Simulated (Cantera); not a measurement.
Predominance diagram of Mg at 1325 K against the partial pressures of O₂ and Cl₂ (log10, bar). Cantera with NASA thermochemical tables; ideal gases at 1 bar, condensed phases pure. Candidates: Mg(l), MgCl₂(l), MgO(s). Only these pure phases compete in this equilibrium. Not in the tables: oxide halides.

Task: Which phase is stable at these pairs, and which metal-bearing vapour leads over it? (-6.7, -16); (-6.2, -12); (-0.5, -4); (-2.4, 0); (-1, -26); (-5.2, -16); (-9.5, -18)

Result: 
| log p(O₂) | log p(Cl₂) | phase | chief vapour | log p (bar) |
|---|---|---|---|---|
| -6.7 | -16 | MgO(s) | MgCl₂ | -14.3 |
| -6.2 | -12 | MgO(s) | MgCl₂ | -10.6 |
| -0.5 | -4 | MgO(s) | MgCl₂ | -5.4 |
| -2.4 | 0 | MgCl₂(l) | MgCl₂ | -1.3 |
| -1 | -26 | MgO(s) | MgO | -16.4 |
| -5.2 | -16 | MgO(s) | MgCl₂ | -15.1 |
| -9.5 | -18 | MgO(s) | Mg | -13.4 |
